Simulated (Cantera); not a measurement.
A Cantera script and what it prints.

```python
import numpy as np
import cantera as ct

gas_names = """
    C CN CO CO2 C2 CCN CNC C2N2 C2O C3 C3O2 C4 C4N2 C5 N NCO NO NO2 NO3 N2 N2O O O2 O3 Si SiC SiC2 SiN
    SiO SiO2 Si2 Si2C Si2N Si3
""".split()
cond_names = """
    C(gr) Si(cr) Si(L) SiC(b) SiO2(Lqz) SiO2(hqz) SiO2(L) Si2N2O(s) Si3N4(a)
""".split()


# ... load() reads the species with a 1 bar reference pressure and builds the phases ...
atoms = {
    'SiC': {'Si': 1, 'C': 1},
    'CO2': {'C': 1, 'O': 2},
    'N2': {'N': 2},
}
top_T = {'C(gr)': 4500, 'SiC(b)': 3050, 'Si2N2O(s)': 2100, 'Si3N4(a)': 2400}  # K; cautious upper limits of use, not melting points


# ... equilibrate(T, P, feed) seeds the gas with the atoms and calls Mixture.equilibrate('TP', solver="vcs", rtol=1e-11, max_steps=5000) ...
results = []
feed = {'SiC': 1, 'CO2': 0.077, 'N2': 830}  # mol
for P in [0.1, 0.6, 3.6, 22, 130, 770, 4600, 28000, 170000, 1000000]:
    for T in [1175, 1250, 1325, 1400, 1475, 1550, 1625, 1700, 1775, 1850, 1925, 2000]:
        mix = equilibrate(T, P, feed)
        results.append((T, P, feed, dict(zip(mix.species_names, mix.species_moles))))

for T, P, feed, n in results:
    print(f"{T:7g} {P:10.4g}  " + (" + ".join(c for c in cond_names if n.get(c, 0) > 1e-12) or "gas only"))
```

Output:

```
   1175        0.1  SiC(b) + Si2N2O(s)
   1250        0.1  SiC(b)
   1325        0.1  SiC(b)
   1400        0.1  SiC(b)
   1475        0.1  SiC(b)
   1550        0.1  C(gr) + SiC(b)
   1625        0.1  C(gr)
   1700        0.1  C(gr)
   1775        0.1  C(gr)
   1850        0.1  C(gr)
   1925        0.1  C(gr)
   2000        0.1  C(gr)
   1175        0.6  SiC(b) + Si2N2O(s)
   1250        0.6  SiC(b) + Si2N2O(s)
   1325        0.6  SiC(b)
   1400        0.6  SiC(b)
   1475        0.6  SiC(b)
   1550        0.6  SiC(b)
   1625        0.6  C(gr) + SiC(b)
   1700        0.6  C(gr)
   1775        0.6  C(gr)
   1850        0.6  C(gr)
   1925        0.6  C(gr)
   2000        0.6  C(gr)
   1175        3.6  SiC(b) + Si2N2O(s)
   1250        3.6  SiC(b) + Si2N2O(s)
   1325        3.6  SiC(b)
   1400        3.6  SiC(b)
   1475        3.6  SiC(b)
   1550        3.6  SiC(b)
   1625        3.6  SiC(b)
   1700        3.6  C(gr) + SiC(b)
   1775        3.6  C(gr)
   1850        3.6  C(gr)
   1925        3.6  C(gr)
   2000        3.6  C(gr)
   1175         22  C(gr) + SiC(b) + Si2N2O(s)
   1250         22  SiC(b) + Si2N2O(s)
   1325         22  SiC(b) + Si2N2O(s)
   1400         22  SiC(b)
   1475         22  SiC(b)
   1550         22  SiC(b)
   1625         22  SiC(b)
   1700         22  SiC(b)
   1775         22  C(gr) + SiC(b)
   1850         22  C(gr) + SiC(b)
   1925         22  C(gr)
   2000         22  C(gr)
   1175        130  C(gr) + Si2N2O(s) + Si3N4(a)
   1250        130  C(gr) + Si2N2O(s) + Si3N4(a)
   1325        130  SiC(b) + Si2N2O(s)
   1400        130  SiC(b) + Si3N4(a)
   1475        130  SiC(b) + Si3N4(a)
   1550        130  SiC(b)
   1625        130  SiC(b)
   1700        130  SiC(b)
   1775        130  SiC(b)
   1850        130  C(gr) + SiC(b)
   1925        130  C(gr) + SiC(b)
   2000        130  C(gr)
   1175        770  C(gr) + Si2N2O(s) + Si3N4(a)
   1250        770  C(gr) + Si2N2O(s) + Si3N4(a)
   1325        770  C(gr) + Si2N2O(s) + Si3N4(a)
   1400        770  SiC(b) + Si3N4(a)
   1475        770  SiC(b) + Si3N4(a)
   1550        770  SiC(b) + Si3N4(a)
   1625        770  SiC(b)
   1700        770  SiC(b)
   1775        770  SiC(b)
   1850        770  SiC(b)
   1925        770  C(gr) + SiC(b)
   2000        770  C(gr) + SiC(b)
   1175       4600  C(gr) + Si2N2O(s) + Si3N4(a)
   1250       4600  C(gr) + Si2N2O(s) + Si3N4(a)
   1325       4600  C(gr) + Si2N2O(s) + Si3N4(a)
   1400       4600  C(gr) + Si2N2O(s) + Si3N4(a)
   1475       4600  SiC(b) + Si3N4(a)
   1550       4600  SiC(b) + Si3N4(a)
   1625       4600  SiC(b) + Si3N4(a)
   1700       4600  SiC(b) + Si3N4(a)
   1775       4600  SiC(b)
   1850       4600  SiC(b)
   1925       4600  SiC(b)
   2000       4600  SiC(b)
   1175    2.8e+04  C(gr) + Si2N2O(s) + Si3N4(a)
   1250    2.8e+04  C(gr) + Si2N2O(s) + Si3N4(a)
   1325    2.8e+04  C(gr) + Si2N2O(s) + Si3N4(a)
   1400    2.8e+04  C(gr) + Si2N2O(s) + Si3N4(a)
   1475    2.8e+04  C(gr) + Si2N2O(s) + Si3N4(a)
   1550    2.8e+04  C(gr) + Si3N4(a)
   1625    2.8e+04  SiC(b) + Si3N4(a)
   1700    2.8e+04  SiC(b) + Si3N4(a)
   1775    2.8e+04  SiC(b) + Si3N4(a)
   1850    2.8e+04  SiC(b) + Si3N4(a)
   1925    2.8e+04  SiC(b)
   2000    2.8e+04  SiC(b)
   1175    1.7e+05  C(gr) + Si2N2O(s) + Si3N4(a)
   1250    1.7e+05  C(gr) + Si2N2O(s) + Si3N4(a)
   1325    1.7e+05  C(gr) + Si2N2O(s) + Si3N4(a)
   1400    1.7e+05  C(gr) + Si2N2O(s) + Si3N4(a)
   1475    1.7e+05  C(gr) + Si2N2O(s) + Si3N4(a)
   1550    1.7e+05  C(gr) + Si2N2O(s) + Si3N4(a)
   1625    1.7e+05  C(gr) + Si3N4(a)
   1700    1.7e+05  C(gr) + Si3N4(a)
   1775    1.7e+05  SiC(b) + Si3N4(a)
   1850    1.7e+05  SiC(b) + Si3N4(a)
   1925    1.7e+05  SiC(b) + Si3N4(a)
   2000    1.7e+05  SiC(b) + Si3N4(a)
   1175      1e+06  C(gr) + Si2N2O(s) + Si3N4(a)
   1250      1e+06  C(gr) + Si2N2O(s) + Si3N4(a)
   1325      1e+06  C(gr) + Si2N2O(s) + Si3N4(a)
   1400      1e+06  C(gr) + Si2N2O(s) + Si3N4(a)
   1475      1e+06  C(gr) + Si2N2O(s) + Si3N4(a)
   1550      1e+06  C(gr) + Si2N2O(s) + Si3N4(a)
   1625      1e+06  C(gr) + Si2N2O(s) + Si3N4(a)
   1700      1e+06  C(gr) + Si3N4(a)
   1775      1e+06  C(gr) + Si3N4(a)
   1850      1e+06  C(gr) + Si3N4(a)
   1925      1e+06  C(gr) + Si3N4(a)
   2000      1e+06  SiC(b) + Si3N4(a)
```

Method: chemical equilibrium by Gibbs-energy minimisation in Cantera with the NASA 1993 tables (ideal gas, pure condensed phases). N2 is the only nitrogen source here; it is nearly inert below about 1500 K, so the nitride shown seldom forms there in practice. Mutual solubility and eutectic melting of coexisting phases are not modelled.
